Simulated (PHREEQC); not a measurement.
Consider water at 45 °C with 0.055 mol NaHCO3, 4.7e-05 mol Na2HPO4 and 0.14 mol NaCl per kg of water. Closed to the air; pH follows from the charge balance.

Model: ion-association model, wateq4f.dat, run in PHREEQC.

Question: The ionic strength comes out as 0.192 mol/kgw. What activity coefficients do CO3-2, H2PO4-, NaCO3-, Na+, OH- get?

Answer: CO3-2 0.30, H2PO4- 0.74, NaCO3- 0.74, Na+ 0.74, OH- 0.70.

This is a speciation only: nothing precipitates in the calculation. H3PO4, which wateq4f.dat lacks, is added to it with the constant of phreeqc.dat. Away from 25 °C the constants follow the database's enthalpies or fits; those with neither stay at their 25 °C values.
